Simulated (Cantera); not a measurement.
Cantera run:

```python
import numpy as np
import cantera as ct

gas_names = """
    N NO2
""".split()
cond_names = """
    Ti4O7(s) Ti4O7(L) Ti(a) Ti(b) Ti(L)
""".split()


# ... load() reads the species with a 1 bar reference pressure and builds the phases ...
species = {s.name: s for s in load("nasa_gas.yaml", gas_names) + load("nasa_condensed.yaml", cond_names)}
# Each term lists the table entries of one substance; the one whose range holds T is used.
reactions = {
    '2 Ti4O7 + 7 N(g) = 7 NO2(g) + 8 Ti':
        [(-2, ['Ti4O7(s)', 'Ti4O7(L)']), (-7, ['N']), (7, ['NO2']), (8, ['Ti(a)', 'Ti(b)', 'Ti(L)'])],
}


def pick(names, T):
    return next(species[n] for n in names if species[n].thermo.min_temp <= T <= species[n].thermo.max_temp)


results = []
for label, terms in reactions.items():
    print(label)
    print("     T/K   dH/kJ  dS/(J/K)   dG/kJ   log10 K")
    for T in [300, 848, 898, 948, 998, 1048, 1098, 1148]:
        used = [(nu, pick(names, T)) for nu, names in terms]
        dH = sum(nu * s.thermo.h(T) for nu, s in used) / 1e6
        dS = sum(nu * s.thermo.s(T) for nu, s in used) / 1e3
        dG = dH - T * dS / 1e3
        logK = -dG * 1e6 / (ct.gas_constant * T * np.log(10))
        results.append((label, T, dH, dS, dG, logK, [s.name for _, s in used]))
        print(f"{T:8g} {dH:8.1f} {dS:8.1f} {dG:8.1f} {logK:8.2f}")
```

It prints:

```
2 Ti4O7 + 7 N(g) = 7 NO2(g) + 8 Ti
     T/K   dH/kJ  dS/(J/K)   dG/kJ   log10 K
     300   3739.6    455.7   3602.9  -627.31
     848   3668.8    322.4   3395.4  -209.15
     898   3663.0    315.7   3379.5  -196.57
     948   3657.4    309.7   3363.9  -185.34
     998   3652.1    304.2   3348.5  -175.26
    1048   3647.3    299.5   3333.4  -166.14
    1098   3643.8    296.3   3318.5  -157.87
    1148   3642.2    294.8   3303.8  -150.32
```

Cantera with NASA thermochemical tables; ideal gases at 1 bar, condensed phases pure. Condensed species are held in their standard states even where they would react or evaporate.
